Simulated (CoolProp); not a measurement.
The fluid at 293.15 K and 1.7 MPa is compressed adiabatically to 5.25 MPa with isentropic efficiency 0.7. The same conditions are run with several fluids, on thermodynamics alone (safety and materials aside).

Model: reference Helmholtz-energy equation of state of each fluid (sulfur hexafluoride: Guder 2009; CHF3 (R23): Penoncello 2003; dry air: Lemmon 2000; R13: Platzer 1990), in CoolProp. The equations of Platzer and Polt are older, rougher fits. Blends and air are pseudo-pure fits.

Question: Rank sulfur hexafluoride, CHF3 (R23), dry air, R13 by work (kJ/kg), highest first.

Answer: dry air (161), CHF3 (R23) (50.9), R13 (30.9), sulfur hexafluoride (18.3)

```csv
fluid,final temperature (K),final density (kg/m³)
sulfur hexafluoride,350.5,478
CHF3 (R23),375.8,144
dry air,451.7,39.8
R13,362.5,251
```
